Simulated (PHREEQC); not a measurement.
# Acid mine or pickling water (model solution)

A made-up water analysis in mg/L, 89 °C, pH 3.85, pe 11.7: Na 129; K 7.64; Ca 234; Mg 10.1; Cl 115; S(6) as SO4 740; B 0.0445; Ni 2.13; Zn 13.3; Cu(2) 25.2; Al 0.518; Ba 2.75.

Valence states are taken as typed.

The numbers come from PHREEQC with the ion-association model, wateq4f.dat.

Each row changes one thing in this solution. No solid was allowed to form.

```json
[
 {"case": "as made", "ionic strength (mol/kgw)": "0.0243", "CaSO4 (mol/kgw)": "0.00180", "MgSO4 (mol/kgw)": "0.000232", "HSO4- (mol/kgw)": "0.000228", "Mg+2 (mol/kgw)": "0.000184", "CuSO4 (mol/kgw)": "0.000110", "SI of Gibbsite (Al(OH)3)": "+0.08", "SI of Boehmite (AlOOH)": "+0.30"},
 {"case": "B from 0.0445 to 0.0222 mg/L", "ionic strength (mol/kgw)": "0.0243", "CaSO4 (mol/kgw)": "0.00180", "MgSO4 (mol/kgw)": "0.000232", "HSO4- (mol/kgw)": "0.000228", "Mg+2 (mol/kgw)": "0.000184", "CuSO4 (mol/kgw)": "0.000110", "SI of Gibbsite (Al(OH)3)": "+0.08", "SI of Boehmite (AlOOH)": "+0.30"},
 {"case": "temperature from 89 to 25 °C at the same typed pH", "ionic strength (mol/kgw)": "…", "CaSO4 (mol/kgw)": "0.00150", "MgSO4 (mol/kgw)": "…", "HSO4- (mol/kgw)": "5.03e-5", "Mg+2 (mol/kgw)": "…", "CuSO4 (mol/kgw)": "0.000104", "SI of Gibbsite (Al(OH)3)": "-2.48", "SI of Boehmite (AlOOH)": "-2.96"}
]
```

Q: What belongs in the gaps?

A: 
- temperature from 89 to 25 °C at the same typed pH, ionic strength (mol/kgw): 0.0264
- temperature from 89 to 25 °C at the same typed pH, MgSO4 (mol/kgw): 0.000121
- temperature from 89 to 25 °C at the same typed pH, Mg+2 (mol/kgw): 0.000295

Some of these states are supersaturated (in Barite, Boehmite (slow to form), for instance). Away from 25 °C the constants follow the database's enthalpies or fits; those with neither stay at their 25 °C values.
